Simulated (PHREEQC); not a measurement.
Dissolve 0.0083 mol SrCl2, 0.3 mol Na2SO4 and 0.32 mol NaCl per kg of water at 25 °C. Closed to the air; pH follows from the charge balance.

All values are PHREEQC results (ion-association model, phreeqc.dat), not measurements.

```tsv
quantity	before	after
pH	7.22	7.20
ionic strength (mol/kgw)	0.986	0.525
SI of Halite (NaCl)	-2.49	-3.06
```

### Question
Which change was made?
A. diluted 2-fold with water
B. Na2SO4 from 0.3 to 0.06 mol/kgw
C. Na2SO4 left out
D. temperature from 25 to 45 °C
E. SrCl2 replaced by MnCl2 at the same molality

### Answer
A, diluted 2-fold with water

This is a speciation only: nothing precipitates in the calculation. The ionic strength passes 0.7 mol/kgw, the rough limit of the ion-association models, in before. Some of these states are supersaturated (in Celestite, for instance).
